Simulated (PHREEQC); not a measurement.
Predominance of As at 25 °C: total As 0.0006 mol/kgw, F 0.00079, C(4) 0.055, in an inert sodium salt; pH is set by adding NaOH or an inert acid, and the ionic strength runs from 0.17 to 0.37 mol/kgw over the map. No CO2 enters from the air. The second axis is pe, inside the stability field of water, with full redox equilibrium; C(-4) is shut off. The run lets Arsenolite, As_native precipitate or redissolve, and no other solid.  Each point names the form that holds most of the As.

All values are PHREEQC results (ion-association model, wateq4f.dat), not measurements.

Problem. At pe = -7, how does the predominant form change with pH (grid from 8 to 13, step 1)?

Solution. As_native (solid) at pH 8 to 9; H2AsO3- at pH 10 to 11; AsO4-3 at pH 12 to 13.

Problem. At pe = -1, how does the predominant form change with pH (grid from 2 to 13, step 1)?

Solution. As_native (solid) at pH 2 to 4; H3AsO3 (aq) at pH 5 to 7; HAsO4-2 at pH 8 to 10; AsO4-3 at pH 11 to 13.

Phases and species missing from the database can't appear, and slow reactions may keep a real system off this map.
